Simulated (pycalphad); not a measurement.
# Effect of Mn content in Si-Mn

CALPHAD calculation (pycalphad, COST 507 light-alloy database (1999)), 1 atm. The database dates from 1999; later assessments differ in places, in temperatures and in the compounds included. Phase fractions are per mole of atoms.

```json
[
 {"alloy": "Si-0.1173Mn (wt.%)", "liquidus (°C)": "1414", "first solid": "diamond (Si)", "solidus (°C)": "1144", "phases at 777 °C": "diamond (Si) 1.00, MN11SI19 under 0.01"},
 {"alloy": "Si-0.332Mn (wt.%)", "liquidus (°C)": "1413", "first solid": "diamond (Si)", "solidus (°C)": "1144", "phases at 777 °C": "diamond (Si) 1.00, MN11SI19 under 0.01"},
 {"alloy": "Si-0.4489Mn (wt.%)", "liquidus (°C)": "1413", "first solid": "diamond (Si)", "solidus (°C)": "1144", "phases at 777 °C": "diamond (Si) 0.99, MN11SI19 0.01"},
 {"alloy": "Si-0.6629Mn (wt.%)", "liquidus (°C)": "1412", "first solid": "diamond (Si)", "solidus (°C)": "1144", "phases at 777 °C": "diamond (Si) 0.99, MN11SI19 0.01"},
 {"alloy": "Si-1.784Mn (wt.%)", "liquidus (°C)": "1409", "first solid": "diamond (Si)", "solidus (°C)": "1144", "phases at 777 °C": "diamond (Si) 0.97, MN11SI19 0.03"}
]
```

Database names, with the compositions (at.%) that they take in these runs: MN11SI19: Si 63 Mn 37.
